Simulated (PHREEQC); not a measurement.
PHREEQC input (ion-association model, phreeqc.dat):

```
SOLUTION 1
  temp 15
  units mol/kgw
  pH 7 charge
  K 0.2008
  Al 0.00026
  Na 0.00026
  C(4) 0.096
END
```

Output (species under 1e-08 mol/kgw left out):

```
Initial solution 1.

-----------------------------Solution composition------------------------------

	Elements           Molality       Moles

	Al                2.600e-04   2.600e-04
	C(4)              9.600e-02   9.600e-02
	K                 2.008e-01   2.008e-01
	Na                2.600e-04   2.600e-04

----------------------------Description of solution----------------------------

                                       pH  =  12.154      Charge balance
                                       pe  =   4.000
    Specific Conductance (µS/cm,  15°C)  = 16139
                        Density (g/cm³)  =   1.01149
                               Volume (L)  =   1.00228
                        Activity of water  =   0.995
                 Ionic strength (mol/kgw)  =   2.963e-01
                       Mass of water (kg)  =   1.000e+00
                 Total alkalinity (eq/kg)  =   2.018e-01
                       Total CO2 (mol/kg)  =   9.600e-02
                       Temperature (°C)  =  15.00
                  Electrical balance (eq)  =   8.488e-14
 Percent error, 100*(Cat-|An|)/(Cat+|An|)  =   0.00
                               Iterations  =  13
                                  Total H  = 1.110236e+02
                                  Total O  = 5.580474e+01

----------------------------Distribution of species----------------------------

                                               Log       Log       Log    mole V
   Species          Molality    Activity  Molality  Activity     Gamma  cm³/mol

   OH-             9.484e-03   6.438e-03    -2.023    -2.191    -0.168     -3.86
   H2O             5.551e+01   9.948e-01     1.744    -0.002     0.000     18.03
Al            2.600e-04
   Al(OH)4-        2.600e-04   1.834e-04    -3.585    -3.737    -0.152     (0)
C(4)          9.600e-02
   CO3-2           9.526e-02   2.642e-02    -1.021    -1.578    -0.557     -4.34
   HCO3-           6.843e-04   4.966e-04    -3.165    -3.304    -0.139     24.99
   NaCO3-          5.856e-05   4.319e-05    -4.232    -4.365    -0.132     -0.44
   NaHCO3          4.092e-08   4.381e-08    -7.388    -7.358     0.030      1.80
K             2.008e-01
   K+              2.008e-01   1.377e-01    -0.697    -0.861    -0.164      9.04
Na            2.600e-04
   Na+             2.014e-04   1.480e-04    -3.696    -3.830    -0.134     -1.38
   NaCO3-          5.856e-05   4.319e-05    -4.232    -4.365    -0.132     -0.44
   NaHCO3          4.092e-08   4.381e-08    -7.388    -7.358     0.030      1.80

------------------------------Saturation indices-------------------------------

  Phase               SI** log IAP   log K(288 K,   1 atm)

  Al(OH)3(a)       -3.62      7.86   11.47  Al(OH)3
  CO2(g)           -7.70     -9.04   -1.34  CO2
  Gibbsite         -0.83      7.86    8.69  Al(OH)3
  H2(g)           -32.34    -35.41   -3.07  H2
  H2O(g)           -1.77     -0.00    1.77  H2O
  O2(g)           -22.08    -24.90   -2.81  O2

**For a gas, SI = log10(fugacity). Fugacity = pressure * phi / 1 atm.
  For ideal gases, phi = 1.
```

This is a speciation only: nothing precipitates in the calculation. Complexes and solids missing from the database can't appear. Rows of some solids may be left out of the saturation table. The pe isn't typed and stays at its default of 4, so the indices of metals, sulfur and redox gases mean little. Solids whose constants lack an enthalpy keep their 25 °C log K in the table.
